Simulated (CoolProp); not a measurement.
The fluid at 293.15 K and 0.0414 MPa (gas) is heated at constant pressure to 359.9 K. The same conditions are run with several fluids, on thermodynamics alone (safety and materials aside).

The numbers come from the reference Helmholtz-energy equation of state of each fluid (R11: Jacobsen 1992; R115: Lemmon 2016; R114: Platzer 1990; R1123: Akasaka 2020; cyclopropane: Polt 1992) in CoolProp. The equations of Platzer and Polt are older, rougher fits.

```json
[
 {"fluid": "R11", "heat (kJ/kg)": "40.1", "final density (kg/m³)": "1.91"},
 {"fluid": "R115", "heat (kJ/kg)": "50.2", "final density (kg/m³)": "2.15"},
 {"fluid": "R114", "heat (kJ/kg)": "48.3", "final density (kg/m³)": "2.38"},
 {"fluid": "R1123", "heat (kJ/kg)": "59.5", "final density (kg/m³)": "1.14"},
 {"fluid": "cyclopropane", "heat (kJ/kg)": "98.4", "final density (kg/m³)": "0.584"}
]
```
